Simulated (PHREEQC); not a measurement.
PHREEQC input (ion-association model, phreeqc.dat):

```
SOLUTION 1
  temp 25
  units mol/kgw
  pH 7 charge
  K 0.061
  Si 0.019
  Na 0.038
END
```

Output (species under 1e-08 mol/kgw left out):

```
Initial solution 1.

-----------------------------Solution composition------------------------------

	Elements           Molality       Moles

	K                 6.100e-02   6.100e-02
	Na                3.800e-02   3.800e-02
	Si                1.900e-02   1.900e-02

----------------------------Description of solution----------------------------

                                       pH  =  12.732      Charge balance
                                       pe  =   4.000
    Specific Conductance (µS/cm,  25°C)  = 17108
                        Density (g/cm³)  =   1.00274
                               Volume (L)  =   1.00353
                        Activity of water  =   0.997
                 Ionic strength (mol/kgw)  =   1.071e-01
                       Mass of water (kg)  =   1.000e+00
                 Total alkalinity (eq/kg)  =   9.900e-02
                       Temperature (°C)  =  25.00
                  Electrical balance (eq)  =   3.053e-16
 Percent error, 100*(Cat-|An|)/(Cat+|An|)  =   0.00
                               Iterations  =  10
                                  Total H  = 1.111333e+02
                                  Total O  = 5.565414e+01

----------------------------Distribution of species----------------------------

                                               Log       Log       Log    mole V
   Species          Molality    Activity  Molality  Activity     Gamma  cm³/mol

   OH-             7.192e-02   5.440e-02    -1.143    -1.264    -0.121     -3.71
   H2O             5.551e+01   9.968e-01     1.744    -0.001     0.000     18.07
K             6.100e-02
   K+              6.100e-02   4.631e-02    -1.215    -1.334    -0.120      9.25
Na            3.800e-02
   Na+             3.800e-02   2.969e-02    -1.420    -1.527    -0.107     -1.08
Si            1.900e-02
   H3SiO4-         1.090e-02   8.335e-03    -1.962    -2.079    -0.117     28.25
   H2SiO4-2        8.085e-03   3.057e-03    -2.092    -2.515    -0.422     (0)
   H4SiO4          1.023e-05   1.048e-05    -4.990    -4.980     0.011     52.08

------------------------------Saturation indices-------------------------------

  Phase               SI** log IAP   log K(298 K,   1 atm)

  Chalcedony       -1.43     -4.98   -3.55  SiO2
  H2(g)           -33.51    -36.61   -3.10  H2
  H2O(g)           -1.50     -0.00    1.50  H2O
  O2(g)           -16.26    -19.16   -2.89  O2
  Quartz           -1.00     -4.98   -3.98  SiO2
  SiO2(a)          -2.26     -4.98   -2.71  SiO2

**For a gas, SI = log10(fugacity). Fugacity = pressure * phi / 1 atm.
  For ideal gases, phi = 1.
```

This is a speciation only: nothing precipitates in the calculation. Rows of some solids may be left out of the saturation table. The pe isn't typed and stays at its default of 4, so the indices of metals, sulfur and redox gases mean little. The printed conductance leaves out ions that have no diffusion coefficient in the database.
